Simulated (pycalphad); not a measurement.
# Phase fractions of Al-1.26Si-5.67C (at.%)

All values are pycalphad results on the COST 507 light-alloy database (1999) (1 atm), not direct measurements. The data set is of 1999 and partly superseded. Amounts are mole fractions of atoms.

| T (K) | LIQUID | AL4C3 | AL8SIC7 | FCC_A1 | AL4SIC4 | DIAMOND_A4 |
|---|---|---|---|---|---|---|
| 1850 | 0.879 | 0.121 | - | - | - | - |
| 1800 | 0.875 | 0.125 | - | - | - | - |
| 1750 | 0.872 | 0.128 | - | - | - | - |
| 1700 | 0.870 | 0.130 | - | - | - | - |
| 1650 | 0.869 | 0.131 | - | - | - | - |
| 1600 | 0.869 | 0.131 | - | - | - | - |
| 1550 | 0.868 | 0.132 | - | - | - | - |
| 1500 | 0.868 | 0.132 | - | - | - | - |
| 1450 | 0.868 | 0.132 | - | - | - | - |
| 1400 | 0.868 | 0.132 | - | - | - | - |
| 1350 | 0.868 | 0.132 | - | - | - | - |
| 1300 | 0.868 | 0.132 | - | - | - | - |
| 1250 | 0.868 | 0.132 | - | - | - | - |
| 1200 | 0.868 | 0.132 | - | - | - | - |
| 1150 | 0.868 | 0.132 | - | - | - | - |
| 1100 | 0.868 | 0.132 | - | - | - | - |
| 1050 | 0.868 | 0.132 | - | - | - | - |
| 1000 | 0.868 | 0.132 | - | - | - | - |
| 950 | [?] | [?] | [?] | - | - | - |
| 900 | - | - | 0.130 | 0.870 | - | - |
| 850 | - | - | 0.130 | 0.870 | - | - |
| 800 | - | - | 0.130 | 0.870 | - | - |
| 750 | - | - | 0.123 | 0.870 | 0.006 | - |
| 700 | - | - | 0.098 | 0.871 | 0.031 | - |
| 650 | - | - | 0.130 | 0.868 | - | 0.003 |
| 600 | - | - | 0.130 | 0.867 | - | 0.004 |
| 550 | - | - | 0.130 | 0.866 | - | 0.004 |
| 500 | - | - | 0.130 | 0.866 | - | 0.004 |

Some entries are withheld; supply them.


- 950, LIQUID: 0.869
- 950, AL4C3: 0.080
- 950, AL8SIC7: 0.051

Database names, with the compositions (at.%) that they take in these runs: AL4C3: Al 57 C 43; AL8SIC7: Al 50 C 44 Si 6; AL4SIC4: Al 44 C 44 Si 11. FCC_A1 is fcc; DIAMOND_A4 is diamond (Si).
